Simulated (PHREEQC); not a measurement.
PHREEQC input (ion-association model, wateq4f.dat):

```
SOLUTION_SPECIES
  PO4-3 + 3H+ = H3PO4  # constants of phreeqc.dat
    -log_k 21.721
    -delta_h -10.1 kJ
SOLUTION 1
  temp 20
  units mol/kgw
  pH 7 charge
  As(5) 0.096
  Na 0.206
  P 0.00011
  Cl 0.014
END
```

Output (species under 1e-10 mol/kgw left out):

```
Initial solution 1.

-----------------------------Solution composition------------------------------

	Elements           Molality       Moles

	As(5)             9.600e-02   9.600e-02
	Cl                1.400e-02   1.400e-02
	Na                2.060e-01   2.060e-01
	P                 1.100e-04   1.100e-04

----------------------------Description of solution----------------------------

                                       pH  =   8.832      Charge balance
                                       pe  =   4.000
                        Activity of water  =   0.995
                 Ionic strength (mol/kgw)  =   3.025e-01
                       Mass of water (kg)  =   1.000e+00
                 Total alkalinity (eq/kg)  =   9.589e-02
                       Temperature (°C)  =  20.00
                  Electrical balance (eq)  =   1.342e-13
 Percent error, 100*(Cat-|An|)/(Cat+|An|)  =   0.00
                               Iterations  =   8
                                  Total H  = 1.111088e+02
                                  Total O  = 5.589066e+01

----------------------------Distribution of species----------------------------

                                               Log       Log       Log    mole V
   Species          Molality    Activity  Molality  Activity     Gamma  cm³/mol

   OH-             6.799e-06   4.591e-06    -5.168    -5.338    -0.171     (0)
   H+              1.878e-09   1.471e-09    -8.726    -8.832    -0.106      0.00
   H2O             5.551e+01   9.946e-01     1.744    -0.002     0.000     18.05
As(5)         9.600e-02
   HAsO4-2         9.459e-02   2.764e-02    -1.024    -1.558    -0.534     (0)
   H2AsO4-         8.173e-04   6.009e-04    -3.088    -3.221    -0.134     (0)
   AsO4-3          5.912e-04   3.712e-05    -3.228    -4.430    -1.202     (0)
   H3AsO4          1.567e-10   1.680e-10    -9.805    -9.775     0.030     (0)
Cl            1.400e-02
   Cl-             1.400e-02   9.552e-03    -1.854    -2.020    -0.166     (0)
Na            2.060e-01
   Na+             2.060e-01   1.496e-01    -0.686    -0.825    -0.139     (0)
   NaHPO4-         1.034e-05   7.477e-06    -4.985    -5.126    -0.141     (0)
P             1.100e-04
   HPO4-2          9.864e-05   2.564e-05    -4.006    -4.591    -0.585     (0)
   NaHPO4-         1.034e-05   7.477e-06    -4.985    -5.126    -0.141     (0)
   H2PO4-          8.645e-07   6.249e-07    -6.063    -6.204    -0.141     (0)
   PO4-3           1.472e-07   7.098e-09    -6.832    -8.149    -1.317     (0)

------------------------------Saturation indices-------------------------------

  Phase               SI** log IAP   log K(293 K,   1 atm)

  As2O5(cr)       -27.86    -19.54    8.32  As2O5
  H2(g)           -25.66    -28.79   -3.13  H2
  H2O(g)           -1.64     -0.00    1.64  H2O
  Halite           -4.42     -2.84    1.57  NaCl
  O2(g)           -33.59    -36.44   -2.85  O2

**For a gas, SI = log10(fugacity). Fugacity = pressure * phi / 1 atm.
  For ideal gases, phi = 1.
```

No solid was allowed to form. H3PO4, which wateq4f.dat lacks, is added to it with the constant of phreeqc.dat. Rows of some solids may be left out of the saturation table. The pe isn't typed and stays at its default of 4, so the indices of metals, sulfur and redox gases mean little.
